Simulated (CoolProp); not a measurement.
The fluid at 272.95 K and 0.0759 MPa is compressed adiabatically to 0.602 MPa with isentropic efficiency 0.6. The same conditions are run with several fluids, on thermodynamics alone (safety and materials aside).

Computed with CoolProp (reference Helmholtz-energy equation of state of each fluid (carbonyl sulfide: Lemmon 2006; CF3OCH3 (HFE-143m): Akasaka 2012; C2F6 (R116): Lemmon 2006; R124: de Vries 1995)).

Problem. Rank carbonyl sulfide, CF3OCH3 (HFE-143m), C2F6 (R116), R124 by work (kJ/kg), highest first.

Solution. carbonyl sulfide (159), CF3OCH3 (HFE-143m) (82.0), C2F6 (R116) (60.3), R124 (59.3)

```
fluid               final temperature (K)  final density (kg/m³)
------------------  ---------------------  ---------------------
carbonyl sulfide                    487.8                   9.05
CF3OCH3 (HFE-143m)                  365.2                   21.4
C2F6 (R116)                         351.9                   29.4
R124                                358.6                   30.2
```
